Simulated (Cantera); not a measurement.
A Cantera script and what it prints.

```python
import numpy as np
import cantera as ct

gas_names = """
    O2 N2
""".split()
cond_names = """
    Zr(a) ZrN(s) ZrO2(a)
""".split()


# ... load() reads the species with a 1 bar reference pressure and builds the phases ...
species = {s.name: s for s in load("nasa_gas.yaml", gas_names) + load("nasa_condensed.yaml", cond_names)}
T = 1025
g = {n: (s.thermo.h(T) - T * s.thermo.s(T)) / (ct.gas_constant * T * np.log(10)) for n, s in species.items()}
valid = cond_names  # the entries whose range holds T


def stable(la, lb):
    # potentials (over RT ln 10) of the two non-metals from log10 p(O2) and log10 p(N2) in bar
    mu = {}
    mu["O"] = (g["O2"] + la) / 2
    mu["N"] = (g["N2"] + lb) / 2
    cost = {}
    for n in valid:
        c = species[n].composition
        cost[n] = (g[n] - sum(c.get(e, 0) * m for e, m in mu.items())) / c["Zr"]
    return min(cost, key=cost.get)


results = []
for lb in [0, -1.5, -3, -4.5, -6, -7.5, -9, -10.5, -12, -13.5, -15, -16.5, -18, -19.5, -21]:
    row = [stable(la, lb) for la in [-42, -38.9, -35.9, -32.8, -29.7, -26.6, -23.6, -20.5, -17.4, -14.4, -11.3, -8.2, -5.1, -2.1, 1]]
    results.append(row)
    print(f"{lb:6.1f}  " + " ".join(f"{valid.index(n):x}" for n in row))
print("key: " + ", ".join(f"{i:x} {n}" for i, n in enumerate(valid)))
```

Output:

```
   0.0  1 1 1 1 2 2 2 2 2 2 2 2 2 2 2
  -1.5  1 1 1 2 2 2 2 2 2 2 2 2 2 2 2
  -3.0  1 1 1 2 2 2 2 2 2 2 2 2 2 2 2
  -4.5  1 1 1 2 2 2 2 2 2 2 2 2 2 2 2
  -6.0  1 1 1 2 2 2 2 2 2 2 2 2 2 2 2
  -7.5  1 1 2 2 2 2 2 2 2 2 2 2 2 2 2
  -9.0  1 1 2 2 2 2 2 2 2 2 2 2 2 2 2
 -10.5  1 1 2 2 2 2 2 2 2 2 2 2 2 2 2
 -12.0  1 1 2 2 2 2 2 2 2 2 2 2 2 2 2
 -13.5  1 2 2 2 2 2 2 2 2 2 2 2 2 2 2
 -15.0  1 2 2 2 2 2 2 2 2 2 2 2 2 2 2
 -16.5  1 2 2 2 2 2 2 2 2 2 2 2 2 2 2
 -18.0  1 2 2 2 2 2 2 2 2 2 2 2 2 2 2
 -19.5  2 2 2 2 2 2 2 2 2 2 2 2 2 2 2
 -21.0  2 2 2 2 2 2 2 2 2 2 2 2 2 2 2
key: 0 Zr(a), 1 ZrN(s), 2 ZrO2(a)
```

Source: NASA polynomial tables (part measured, part estimated), evaluated in Cantera. ZrN: taken at fixed stoichiometry.
